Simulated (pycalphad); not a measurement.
Al-Cr solution, phase LIQUID, at 1950 K; mixing quantities and activities refer to the pure elements in the same phase at that temperature, stable or not. Over part of the range this solution is metastable.

CALPHAD calculation (pycalphad, COST 507 light-alloy database (1999)), 1 atm. The database dates from 1999; later assessments differ in places, in temperatures and in the compounds included.

The enthalpy of mixing at x = 0.5 is -7.25 kJ/mol.

### Question
Take a regular solution with Ω = 4 ΔH(0.5). How do its activities of Cr, and those of an ideal solution, compare with the assessed ones?

### Answer
Ω = -29.0 kJ/mol, a = x exp[Ω(1 − x)²/RT].

```csv
x(Cr),ideal,regular,assessed,assessed / regular
0.02,0.02,0.00359,0.00197,0.55
0.05,0.05,0.00995,0.00610,0.61
0.1,0.1,0.0235,0.0169,0.72
0.2,0.2,0.0637,0.0584,0.92
0.3,0.3,0.125,0.133,1.1
0.4,0.4,0.210,0.243,1.2
0.5,0.5,0.320,0.379,1.2
0.6,0.6,0.451,0.525,1.2
0.7,0.7,0.596,0.665,1.1
0.8,0.8,0.745,0.791,1.1
0.9,0.9,0.884,0.900,1.0
0.95,0.95,0.946,0.950,1.0
0.98,0.98,0.979,0.980,1.0
```
The regular model is symmetric and has no excess entropy; the assessment has an excess entropy of 0.0 J/(mol K) at x = 0.5, and ΔH = -5.70 at x = 0.2 against -3.58 kJ/mol at 0.8.
